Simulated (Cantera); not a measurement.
Predominance diagram of Li at 552 °C against the partial pressures of O2 and H2O (log10, bar). Standard-state values (1 bar) from the NASA 1993 polynomials, evaluated with Cantera. Candidates: Li(l), LiH(s), LiOH(l), Li2O(s). Only these pure phases compete in this equilibrium. Not in the tables: the peroxide.

Task: Which phase is stable at these pairs, and which metal-bearing vapour leads over it? (-20, -2.8); (-20, -16.1); (-8.8, -12.3); (-22.8, -4.7); (-18.6, -4.7); (-6, -0.9); (-17.2, -8.5)

Result: 
| log p(O2) | log p(H2O) | phase | chief vapour | log p (bar) |
|---|---|---|---|---|
| -20 | -2.8 | Li2O(s) | LiOH | -8.1 |
| -20 | -16.1 | Li2O(s) | LiOH | -14.8 |
| -8.8 | -12.3 | Li2O(s) | LiOH | -12.9 |
| -22.8 | -4.7 | Li2O(s) | LiOH | -9.1 |
| -18.6 | -4.7 | Li2O(s) | LiOH | -9.1 |
| -6 | -0.9 | LiOH(l) | LiOH | -7.5 |
| -17.2 | -8.5 | Li2O(s) | LiOH | -11.0 |
